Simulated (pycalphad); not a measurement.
CALPHAD calculation (pycalphad, COST 507 light-alloy database (1999)), 1 atm. No gas phase is included, though pure Mn would boil below 2350 K. The database dates from 1999; later assessments differ in places, in temperatures and in the compounds included. Diffusion is slow at the low end, where real alloys seldom reach equilibrium.

Q: How does the equilibrium phase assembly of Si-44.2Mn (at.%) change on cooling from 2350 K to 510 K?

A: 
```json
[
 {"T (K)": "1520.0", "phases above": "liquid", "phases below": "liquid + MNSI"},
 {"T (K)": "1423.4", "phases above": "liquid + MNSI", "phases below": "MN11SI19 + MNSI"}
]
```
Changes were sought between steps of 40 K, so a narrower field can be missed.

Database names, with the compositions (at.%) that they take in these runs: MNSI: Si 50 Mn 50; MN11SI19: Si 63 Mn 37.
